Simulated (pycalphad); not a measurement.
CALPHAD calculation (pycalphad, COST 507 light-alloy database (1999)), 1 atm. These are 1990s assessments: newer ones move some temperatures and phases. Amounts are mole fractions of atoms.

Problem. Give the equilibrium state of Al-27.23Mn-1.192Si (wt.%) at 452 °C.

Solution. 
```
T = 725.00 K, P = 101325 Pa, N = 1 mol of atoms
G = -40217 J/mol, H = -7955 J/mol, S = 44.50 J/(mol K)  (SER reference)
chemical potentials (J/mol): Al -28511, Mn -101155, Si -60435
phase             fraction      x(Al)      x(Mn)      x(Si)
AL6MN               0.6991     0.8571     0.1429       none
ALMNSI_ALPHA        0.2464     0.7807     0.1739     0.0454
ALMNSI_BETA         0.0545     0.7304     0.2308     0.0388
```

Problem. Give the equilibrium state of Al-27.23Mn-1.192Si (wt.%) at 877 °C.

Solution. 
```
T = 1150.00 K, P = 101325 Pa, N = 1 mol of atoms
G = -64100 J/mol, H = 16529 J/mol, S = 70.11 J/(mol K)  (SER reference)
chemical potentials (J/mol): Al -55453, Mn -108427, Si -87034
phase             fraction      x(Al)      x(Mn)      x(Si)
LIQUID              0.4756     0.8961     0.0943     0.0096
AL4MN               0.3442     0.8000     0.2000       none
ALMNSI_BETA         0.1802     0.7207     0.2308     0.0485
```

Database names, with the compositions (at.%) that they take in these runs: AL4MN: Al 80 Mn 20; ALMNSI_BETA: Al 72 Mn 23 Si 4; AL6MN: Al 86 Mn 14; ALMNSI_ALPHA: Al 75-78 Mn 17 Si 4-7. An entry "none" or "no" means that the model of the phase leaves that element out.
